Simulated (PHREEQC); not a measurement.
KOH is added in steps, without added water, to 1 kg of water holding 55 mmol/kgw KCl, 8.5 mmol/kgw CaCl2 and 0.0074 mmol/kgw H4SiO4, at 25 °C. Oxygen alone is held at its pressure in air (log pO2 = -0.68). No CO2 enters from the air. Only these solids could form: Portlandite, SiO2(a).

Base run: PHREEQC, ion-association model, wateq4f.dat. Each further column changes one thing. The table gives pH.

| KOH added (mol) | base | H4SiO4 replaced by K2SiO3 at the same molality | no solid may form |
|---|---|---|---|
| 0 | 6.95 | 9.00 | 6.95 |
| 5.75e-05 | 9.60 | 9.70 | 9.60 |
| 9.583e-05 | 9.83 | 9.89 | 9.83 |
| 0.0001533 | 10.04 | 10.08 | 10.04 |
| 0.0002108 | 10.18 | 10.21 | 10.18 |
| 0.0002492 | 10.25 | 10.28 | 10.25 |
| 0.0003067 | 10.35 | 10.37 | 10.35 |
| 0.0003642 | 10.42 | 10.44 | 10.42 |
| 0.0004025 | 10.47 | 10.48 | 10.47 |
| 0.00046 | 10.52 | 10.54 | 10.52 |
